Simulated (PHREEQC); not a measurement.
HCl is added in steps, without added water, to 1 kg of water holding 0.085 mol/kgw HF, 0.1 mol/kgw NaF and 0.0028 mol/kgw H2SiF6, at 71 °C. O2 is buffered at 0.21 atm. No CO2 enters from the air. The run lets Quartz, Halite precipitate or redissolve, and no other solid.

Base run: PHREEQC, ion-association model, phreeqc.dat. Each further column changes one thing. The table gives pH.

| HCl added (mol) | base | 0.004 mol/kgw HBr added | 0.0036 mol/kgw NaHCO3 added | temperature from 71 to 85 °C | no solid may form |
|---|---|---|---|---|---|
| 0 | 3.44 | 3.39 | 3.48 | 3.56 | 3.44 |
| 0.009125 | 3.33 | 3.28 | 3.37 | 3.45 | 3.33 |
| 0.01825 | 3.22 | 3.17 | 3.26 | 3.34 | 3.22 |
| 0.02738 | 3.11 | 3.06 | 3.15 | 3.23 | 3.11 |
| 0.0365 | 2.99 | 2.94 | 3.03 | 3.11 | 2.99 |
| 0.04562 | 2.87 | 2.81 | 2.91 | 2.99 | 2.87 |
| 0.05475 | 2.74 | 2.68 | 2.79 | 2.86 | 2.74 |
| 0.06388 | 2.59 | 2.53 | 2.65 | 2.71 | 2.59 |
| 0.073 | 2.44 | 2.36 | 2.50 | 2.55 | 2.44 |

Away from 25 °C the constants follow the database's enthalpies or fits; those with neither stay at their 25 °C values. SiF6-2 is the database's only silicon fluoride.
